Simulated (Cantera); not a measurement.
Input (Python, Cantera):

```python
import numpy as np
import cantera as ct

gas = ct.Solution("gri30.yaml")
gas.TPX = 675, 200000, {'C2H4': 1, 'O2': 2, 'N2': 5.6}
flame = ct.FreeFlame(gas, width=0.025)
flame.set_refine_criteria(ratio=3, slope=0.08, curve=0.16)
flame.transport_model = "mixture-averaged"
flame.solve(loglevel=0, auto=True)
z, T = flame.grid, flame.T
thick = (T[-1] - T[0]) / np.gradient(T, z).max()
show = ['C2H4', 'O2', 'HO2', 'CH2', 'CH2O', 'O']
print(f"laminar burning velocity  {flame.velocity[0] * 100:.3f} cm/s")
print(f"burnt temperature         {T[-1]:.1f} K")
print(f"thermal thickness         {thick * 1e3:.4f} mm")
print(f"grid points               {len(z)}")
z0 = z[flame.heat_release_rate.argmax()]
print(f"{'z/mm':>9s}{'T/K':>9s}{'u/(m/s)':>9s}" + "".join(f"{s:>11s}" for s in show))
rows = []
for k in (-3, -2, -1.5, -1, -0.5, -0.25, 0, 0.25, 0.5, 1, 2, 4, 8):
    zz = z0 + k * thick
    rows.append([k * thick, np.interp(zz, z, T), np.interp(zz, z, flame.velocity),
                 *(np.interp(zz, z, flame.X[gas.species_index(s)]) for s in show)])
    print(f"{rows[-1][0] * 1e3:9.3f}{rows[-1][1]:9.1f}{rows[-1][2]:9.3f}" + "".join(f"{x:11.3e}" for x in rows[-1][3:]))
```

It prints:

```
laminar burning velocity  380.907 cm/s
burnt temperature         2674.8 K
thermal thickness         0.0979 mm
grid points               161
     z/mm      T/K  u/(m/s)       C2H4         O2        HO2        CH2       CH2O          O
   -0.294    675.0    3.811  1.162e-01  2.324e-01  1.042e-07  2.178e-18  3.253e-08  1.138e-12
   -0.196    675.1    3.817  1.161e-01  2.321e-01  1.946e-06  4.252e-15  8.114e-07  1.343e-10
   -0.147    675.8    3.829  1.158e-01  2.315e-01  1.065e-05  2.324e-13  5.190e-06  1.683e-09
   -0.098    683.8    3.897  1.149e-01  2.294e-01  9.908e-05  9.994e-11  6.470e-05  6.713e-08
   -0.049    863.5    5.036  1.045e-01  2.094e-01  1.029e-03  7.936e-07  1.518e-03  1.066e-05
   -0.024   1270.8    7.631  7.633e-02  1.655e-01  1.496e-03  2.138e-05  3.357e-03  1.616e-04
    0.000   1748.2   10.880  3.445e-02  1.071e-01  8.037e-04  1.349e-04  2.136e-03  6.618e-04
    0.024   2107.4   13.459  8.031e-03  6.110e-02  1.710e-04  3.358e-04  7.277e-04  1.062e-03
    0.049   2332.3   15.063  9.876e-04  3.252e-02  3.455e-05  3.349e-04  3.070e-04  1.440e-03
    0.098   2496.2   16.161  6.175e-06  9.609e-03  4.136e-06  7.332e-05  5.195e-05  2.068e-03
    0.196   2538.4   16.363  7.188e-10  2.623e-03  1.338e-06  6.769e-07  4.843e-07  2.190e-03
    0.392   2561.1   16.463  1.432e-13  1.827e-03  1.047e-06  2.703e-10  5.766e-09  1.890e-03
    0.783   2590.2   16.612  7.986e-18  1.464e-03  8.700e-07  5.662e-13  5.834e-09  1.509e-03
```

Model: GRI-Mech 3.0 (53 species, 325 reactions), integrated in Cantera. GRI-Mech 3.0 was tuned for natural gas; its chemistry of ethylene as a main component is partial and can be far from experiment. Burning velocities carry a grid error of a few per cent, more on coarse grids.
